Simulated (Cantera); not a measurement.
# Premixed flame

A freely propagating, adiabatic, planar premixed flame of C2H4 : O2 : N2 = 1 : 2.31 : 8.68 (molar parts), equivalence ratio 1.3, unburnt at 448 K and 4.90 bar; mixture-averaged transport, grid criteria slope 0.08 and curve 0.16, no radiation.

Model: GRI-Mech 3.0 (53 species, 325 reactions), integrated in Cantera. GRI-Mech 3.0 was tuned for natural gas; its chemistry of ethylene as a main component is partial and can be far from experiment. Burning velocities carry a grid error of a few per cent, more on coarse grids.

| z (mm) | T (K) | u (m/s) | x C2H4 | x O2 | x H2O2 | x NO2 | x CO2 | x O |
|---|---|---|---|---|---|---|---|---|
| -0.160 | 448 | 1.25 | 0.0833 | 0.193 | 7.59e-8 | <1e-8 | 6.96e-8 | <1e-8 |
| -0.106 | 449 | 1.26 | 0.0832 | 0.192 | 7.10e-7 | <1e-8 | 8.25e-7 | <1e-8 |
| -0.0798 | 451 | 1.27 | 0.0830 | 0.192 | 3.34e-6 | <1e-8 | 4.96e-6 | <1e-8 |
| -0.0532 | 476 | 1.34 | 0.0821 | 0.189 | 2.86e-5 | 6.56e-8 | 6.88e-5 | <1e-8 |
| -0.0266 | 789 | 2.28 | 0.0699 | 0.162 | 0.000255 | 6.60e-7 | 0.00206 | 3.24e-6 |
| -0.0133 | 1241 | 3.65 | 0.0455 | 0.120 | 0.000274 | 3.44e-7 | 0.00736 | 8.28e-5 |
| 0 | 1684 | 5.06 | 0.0173 | 0.0736 | 2.20e-5 | 7.12e-8 | 0.0163 | 0.000440 |
| 0.0133 | 1971 | 5.99 | 0.00318 | 0.0401 | 1.98e-6 | 1.69e-8 | 0.0269 | 0.000901 |
| 0.0266 | 2117 | 6.44 | 0.000285 | 0.0211 | 7.52e-7 | 1.11e-8 | 0.0376 | 0.00147 |
| 0.0532 | 2206 | 6.67 | 7.17e-7 | 0.00762 | 3.64e-7 | 1.37e-8 | 0.0541 | 0.00200 |
| 0.106 | 2266 | 6.81 | <1e-8 | 0.00329 | 2.47e-7 | 1.37e-8 | 0.0660 | 0.00154 |
| 0.213 | 2322 | 6.95 | <1e-8 | 0.00183 | 1.69e-7 | 1.24e-8 | 0.0695 | 0.000898 |
| 0.426 | 2369 | 7.07 | <1e-8 | 0.000890 | 1.02e-7 | 1.06e-8 | 0.0707 | 0.000419 |
x: mole fraction of selected species; z is measured from the peak of heat release.

```json
{
 "laminar_burning_velocity": "125 cm/s",
 "thermal_thickness": "0.0532 mm",
 "peak x(H2O2)": "0.000319",
 "peak x(O)": "0.00200",
 "grid_points": "150"
}
```
